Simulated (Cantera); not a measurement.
Cantera with NASA thermochemical tables; ideal gases at 1 bar, condensed phases pure. Values are per mole of reaction as written; species without (g) are pure solids or liquids, kept so even where they would boil at 1 bar.

6 B + 3 HF(g) + 3 O3(g) → 3 HBO2(g) + B3O3F3(g)

| T (K) | ΔH° (kJ) | ΔS° (J/K) | ΔG° (kJ) | log10 K |
|---|---|---|---|---|
| 300 | -3654.9 | -211.9 | -3591.3 | 625.29 |
| 2050 | -3703.9 | -266.7 | -3157.2 | 80.45 |
| 2075 | -3705.3 | -267.4 | -3150.6 | 79.31 |
| 2100 | … | … | … | … |
| 2125 | … | … | … | … |
| 2150 | -3709.8 | -269.5 | -3130.4 | 76.05 |
| 2175 | -3711.4 | -270.2 | -3123.7 | 75.02 |
| 2200 | -3713.1 | -271.0 | -3116.9 | 74.00 |
| 2225 | … | … | … | … |

Question: Fill in the missing entries.

Answer: 
- 2100, ΔH° (kJ): -3706.8
- 2100, ΔS° (J/K): -268.1
- 2100, ΔG° (kJ): -3143.9
- 2100, log10 K: 78.20
- 2125, ΔH° (kJ): -3708.3
- 2125, ΔS° (J/K): -268.8
- 2125, ΔG° (kJ): -3137.2
- 2125, log10 K: 77.11
- 2225, ΔH° (kJ): -3714.8
- 2225, ΔS° (J/K): -271.8
- 2225, ΔG° (kJ): -3110.1
- 2225, log10 K: 73.01
